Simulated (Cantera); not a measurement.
Cantera with NASA thermochemical tables; ideal gases at 1 bar, condensed phases pure. Values are per mole of reaction as written; species without (g) are pure solids or liquids, kept so even where they would boil at 1 bar. ZrN: taken at fixed stoichiometry.

3 ZrO2 + 4 N2O(g) = 5 NO2(g) + 3 ZrN

| T (K) | ΔH° (kJ) | ΔS° (J/K) | ΔG° (kJ) | log10 K |
|---|---|---|---|---|
| 748 | ? | ? | ? | ? |
| 798 | 2028.6 | 261.9 | 1819.6 | -119.11 |
| 848 | 2027.3 | 260.3 | 1806.6 | -111.28 |
| 898 | 2026.0 | 258.8 | 1793.6 | -104.33 |
| 948 | ? | ? | ? | ? |

What belongs in the gaps?


- 748, ΔH° (kJ): 2029.8
- 748, ΔS° (J/K): 263.5
- 748, ΔG° (kJ): 1832.8
- 748, log10 K: -127.98
- 948, ΔH° (kJ): 2024.7
- 948, ΔS° (J/K): 257.4
- 948, ΔG° (kJ): 1780.7
- 948, log10 K: -98.11
